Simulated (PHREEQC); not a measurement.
PHREEQC input (ion-association model, wateq4f.dat):

```
SOLUTION_SPECIES
  PO4-3 + 3H+ = H3PO4  # constants of phreeqc.dat
    -log_k 21.721
    -delta_h -10.1 kJ
SOLUTION 1
  temp 35
  units mmol/kgw
  pH 7 charge
  P 1
  K 2
  Cl 7.6
  Fe(2) 3.8
END
```

Output:

```
Initial solution 1.

-----------------------------Solution composition------------------------------

	Elements           Molality       Moles

	Cl                7.600e-03   7.600e-03
	Fe(2)             3.800e-03   3.800e-03
	K                 2.000e-03   2.000e-03
	P                 1.000e-03   1.000e-03

----------------------------Description of solution----------------------------

                                       pH  =   7.689      Charge balance
                                       pe  =   4.000
                        Activity of water  =   1.000
                 Ionic strength (mol/kgw)  =   1.099e-02
                       Mass of water (kg)  =   1.000e+00
                 Total alkalinity (eq/kg)  =   1.000e-03
                       Temperature (°C)  =  35.00
                  Electrical balance (eq)  =   5.472e-15
 Percent error, 100*(Cat-|An|)/(Cat+|An|)  =   0.00
                               Iterations  =   9
                                  Total H  = 1.110136e+02
                                  Total O  = 5.551029e+01

----------------------------Distribution of species----------------------------

                                               Log       Log       Log    mole V
   Species          Molality    Activity  Molality  Activity     Gamma  cm³/mol

   OH-             1.122e-06   1.004e-06    -5.950    -5.998    -0.049     (0)
   H+              2.250e-08   2.045e-08    -7.648    -7.689    -0.042      0.00
   H2O             5.551e+01   9.998e-01     1.744    -0.000     0.000     18.12
Cl            7.600e-03
   Cl-             7.580e-03   6.781e-03    -2.120    -2.169    -0.048     (0)
   FeCl+           1.997e-05   1.795e-05    -4.700    -4.746    -0.046     (0)
Fe(2)         3.800e-03
   Fe+2            2.904e-03   1.917e-03    -2.537    -2.717    -0.180     (0)
   FeHPO4          7.745e-04   7.764e-04    -3.111    -3.110     0.001     (0)
   FeOH+           6.795e-05   6.107e-05    -4.168    -4.214    -0.046     (0)
   FeH2PO4+        3.390e-05   3.050e-05    -4.470    -4.516    -0.046     (0)
   FeCl+           1.997e-05   1.795e-05    -4.700    -4.746    -0.046     (0)
   Fe(OH)2         5.879e-08   5.894e-08    -7.231    -7.230     0.001     (0)
   Fe(OH)3-        1.310e-10   1.177e-10    -9.883    -9.929    -0.046     (0)
H(0)          5.366e-27
   H2              2.683e-27   2.690e-27   -26.571   -26.570     0.001     (0)
K             2.000e-03
   K+              2.000e-03   1.789e-03    -2.699    -2.747    -0.048     (0)
   KHPO4-          3.943e-07   3.548e-07    -6.404    -6.450    -0.046     (0)
O(0)          1.524e-36
   O2              7.618e-37   7.637e-37   -36.118   -36.117     0.001     (0)
P             1.000e-03
   FeHPO4          7.745e-04   7.764e-04    -3.111    -3.110     0.001     (0)
   HPO4-2          1.560e-04   1.017e-04    -3.807    -3.993    -0.186     (0)
   H2PO4-          3.528e-05   3.174e-05    -4.453    -4.498    -0.046     (0)
   FeH2PO4+        3.390e-05   3.050e-05    -4.470    -4.516    -0.046     (0)
   KHPO4-          3.943e-07   3.548e-07    -6.404    -6.450    -0.046     (0)
   PO4-3           7.116e-09   2.720e-09    -8.148    -8.565    -0.418     (0)
   H3PO4           1.070e-10   1.073e-10    -9.971    -9.970     0.001     (0)

------------------------------Saturation indices-------------------------------

  Phase               SI** log IAP   log K(308 K,   1 atm)

  H2(g)           -23.38    -26.57   -3.19  H2
  H2O(g)           -1.26     -0.00    1.26  H2O
  O2(g)           -33.16    -36.12   -2.96  O2
  Vivianite        10.72    -25.28  -36.00  Fe3(PO4)2:8H2O

**For a gas, SI = log10(fugacity). Fugacity = pressure * phi / 1 atm.
  For ideal gases, phi = 1.
```

No solid was allowed to form. H3PO4, which wateq4f.dat lacks, is added to it with the constant of phreeqc.dat. Rows of some solids may be left out of the saturation table. The pe isn't typed and stays at its default of 4, so the indices of metals, sulfur and redox gases mean little. Solids whose constants lack an enthalpy keep their 25 °C log K in the table.
